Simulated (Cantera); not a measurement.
A perfectly stirred reactor is fed with 2.69 % C2H6, 20.5 % O2, 76.9 % N2, equivalence ratio 0.46, at 4.44 atm; it is adiabatic with a 498 K inlet, and is followed from long to short residence time, starting on the burning branch (τ in s: 0.04, 0.019, 0.0091, 0.0043, 0.0021, 0.00098, 0.00047, 0.00022, 0.00011, 5e-05, 2.4e-05).

Computed with Cantera and GRI-Mech 3.0 (53 species, 325 reactions).

Task: Predict: blow-out, bracketed by the residence times tried; x(C2H6) at τ = 40.0 ms; x(O2) at τ = 40.0 ms; x(CH2O) at τ = 40.0 ms; x(H) at τ = 40.0 ms; x(CO) at τ = 40.0 ms; x(C2H6) at τ = 0.980 ms; x(O2) at τ = 0.980 ms; x(CH2O) at τ = 0.980 ms; x(H) at τ = 0.980 ms; x(CO) at τ = 0.980 ms.

Result: 
| Item | Result |
|---|---|
| blow-out, bracketed by the residence times tried | burning at 0.980 ms, out at 0.470 ms |
| x(C2H6) at τ = 40.0 ms | 3.37e-6 |
| x(O2) at τ = 40.0 ms | 0.109 |
| x(CH2O) at τ = 40.0 ms | 7.94e-7 |
| x(H) at τ = 40.0 ms | 1.56e-6 |
| x(CO) at τ = 40.0 ms | 0.000334 |
| x(C2H6) at τ = 0.980 ms | 5.56e-5 |
| x(O2) at τ = 0.980 ms | 0.112 |
| x(CH2O) at τ = 0.980 ms | 1.94e-5 |
| x(H) at τ = 0.980 ms | 4.00e-5 |
| x(CO) at τ = 0.980 ms | 0.00543 |
